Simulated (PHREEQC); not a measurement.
Part of a PHREEQC output (ion-association model, phreeqc.dat) (species under 1e-09 mol/kgw left out):

```
Initial solution 1.

-----------------------------Solution composition------------------------------

	Elements           Molality       Moles

	B                 1.800e-04   1.800e-04
	Cl                8.800e-03   8.800e-03
	F                 4.458e-02   4.458e-02
	N(-3)             2.100e-02   2.100e-02
	Si                3.100e-04   3.100e-04

----------------------------Description of solution----------------------------

                                       pH  =   2.754      Charge balance
                                       pe  =   4.000
    Specific Conductance (µS/cm,  25°C)  = 3246
                        Density (g/cm³)  =   0.99771
                               Volume (L)  =   1.00387
                        Activity of water  =   0.999
                 Ionic strength (mol/kgw)  =   2.330e-02
                       Mass of water (kg)  =   1.000e+00
                 Total alkalinity (eq/kg)  =  -3.238e-02
                       Temperature (°C)  =  25.00
                  Electrical balance (eq)  =  -2.392e-14
 Percent error, 100*(Cat-|An|)/(Cat+|An|)  =  -0.00
                               Iterations  =  12
                                  Total H  = 1.111270e+02
                                  Total O  = 5.550622e+01

----------------------------Distribution of species----------------------------

                                               Log       Log       Log    mole V
   Species          Molality    Activity  Molality  Activity     Gamma  cm³/mol

   H+              1.993e-03   1.761e-03    -2.701    -2.754    -0.054      0.00
   H2O             5.551e+01   9.988e-01     1.744    -0.001     0.000     18.07
B             1.800e-04
   BF4-            1.775e-04   1.532e-04    -3.751    -3.815    -0.064     (0)
   BF3OH-          2.374e-06   2.049e-06    -5.624    -5.688    -0.064     (0)
   BF2(OH)2-       1.180e-07   1.018e-07    -6.928    -6.992    -0.064     (0)
   H3BO3           1.244e-08   1.250e-08    -7.905    -7.903     0.002     39.23
Cl            8.800e-03
   Cl-             8.800e-03   7.569e-03    -2.056    -2.121    -0.065     18.19
F             4.458e-02
   HF              2.734e-02   2.749e-02    -1.563    -1.561     0.002     12.50
   F-              1.212e-02   1.041e-02    -1.916    -1.983    -0.066     -1.20
   HF2-            1.272e-03   1.097e-03    -2.896    -2.960    -0.064     22.18
   SiF6-2          3.100e-04   1.747e-04    -3.509    -3.758    -0.249     43.03
   BF4-            1.775e-04   1.532e-04    -3.751    -3.815    -0.064     (0)
   BF3OH-          2.374e-06   2.049e-06    -5.624    -5.688    -0.064     (0)
   BF2(OH)2-       1.180e-07   1.018e-07    -6.928    -6.992    -0.064     (0)
N(-3)         2.100e-02
   NH4+            2.100e-02   1.791e-02    -1.678    -1.747    -0.069     18.06
   NH3             5.764e-09   5.795e-09    -8.239    -8.237     0.002     24.42
Si            3.100e-04
   SiF6-2          3.100e-04   1.747e-04    -3.509    -3.758    -0.249     43.03

------------------------------Saturation indices-------------------------------

  Phase               SI** log IAP   log K(298 K,   1 atm)

  Chalcedony       -7.47    -11.03   -3.55  SiO2
  H2(g)           -13.56    -16.66   -3.10  H2
  H2O(g)           -1.50     -0.00    1.50  H2O
  NH3(g)          -10.03     -8.24    1.80  NH3
  O2(g)           -56.17    -59.06   -2.89  O2
  Quartz           -7.05    -11.03   -3.98  SiO2
  SiO2(a)          -8.31    -11.03   -2.71  SiO2

**For a gas, SI = log10(fugacity). Fugacity = pressure * phi / 1 atm.
  For ideal gases, phi = 1.
```

**Question.** What share of the F does its main species hold, and what mean charge does dissolved F carry?

**Answer.** HF holds 61 % of the F; over all its species the charge per F is -0.32.

This is a speciation only: nothing precipitates in the calculation. Complexes and solids missing from the database can't appear. SiF6-2 is the database's only silicon fluoride. Real BF4- forms and hydrolyses slowly; the run takes it at equilibrium. Rows of some solids may be left out of the saturation table. The pe isn't typed and stays at its default of 4, so the indices of metals, sulfur and redox gases mean little. The printed conductance leaves out ions that have no diffusion coefficient in the database.
